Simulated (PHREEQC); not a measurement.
**Copper plating or etch bath**

Consider water at 25 °C with 0.0065 mol/kgw CuSO4 and 0.028 mol/kgw H3BO3. Closed to the air; pH follows from the charge balance.

Computed with PHREEQC (ion-association model, wateq4f.dat).

Problem. Give the saturation index SI = log(IAP/K) of Antlerite (Cu3(OH)4SO4), Tenorite (CuO), Brochantite (Cu4(OH)6SO4), Chalcanthite (CuSO4:5H2O), Cu(OH)2 (Cu(OH)2), before anything precipitates. Which could form?

Solution. Antlerite +1.37; Tenorite -0.25; Brochantite +1.69; Chalcanthite -2.45; Cu(OH)2 -1.27. Supersaturated: Antlerite, Brochantite. (pH 4.96.)
